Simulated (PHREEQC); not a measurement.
2.4 mol of Quartz (SiO2) reacts with 1 kg of water at 60 °C by the database's rate law, with 0.8 m² per mol, salt factor 1. Oxygen alone is held at its pressure in air (log pO2 = -0.68). The system is closed to CO2. Precipitation was switched off in this run.

Equilibrium calculation in PHREEQC: ion-association model, phreeqc.dat.

```tsv
time (s)	pH	dissolved Si (mol/kgw)	SI of Quartz
80000	6.51	1.41e-7	-3.33
127000	6.51	2.24e-7	-3.13
201000	6.51	3.55e-7	-2.93
318000	6.51	5.62e-7	-2.73
505000	6.51	8.91e-7	-2.53
800000	6.51	1.41e-6	-2.33
1270000	6.51	2.24e-6	-2.13
2010000	6.50	3.53e-6	-1.93
3180000	6.50	5.57e-6	-1.74
5050000	6.50	8.80e-6	-1.54
8000000	6.50	1.38e-5	-1.34
1.27e7	6.49	2.16e-5	-1.15
2.01e7	6.48	3.35e-5	-0.96
3.18e7	6.47	5.13e-5	-0.77
5.05e7	6.45	7.73e-5	-0.59
8.00e7	6.43	0.000113	-0.43
```

Species that the database lacks are ignored. At this temperature some constants are extrapolated from 25 °C, and those without enthalpy data are left unchanged.
